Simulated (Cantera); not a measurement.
A perfectly stirred reactor is fed with CH₄ : O₂ : N₂ = 1 : 4 : 15 (molar parts), at 9.87 atm; it is adiabatic with a 350 K inlet, and is followed from long to short residence time, starting on the burning branch (τ in s: 0.03, 0.014, 0.0063, 0.0029, 0.0013, 0.0006, 0.00027, 0.00012, 5.7e-05, 2.6e-05, 1.2e-05).

Cantera simulation using GRI-Mech 3.0 (53 species, 325 reactions); the numbers are that mechanism's predictions, not measurements.

One state of this run: T (K) = 1486; x CH₄ = 0.000385; x O₂ = 0.102; x O = 8.62e-6; x CH₂CO = 5.30e-6; x C₂H₂ = 9.59e-7; x H₂O₂ = 9.25e-7. x: mole fraction; the columns are a selection and need not sum to one.

**Question.** Which value of τ (s) does it belong to?
(A) 0.0063
(B) 0.0029
(C) 0.00012
(D) 0.00027

**Answer.** A, 0.0063
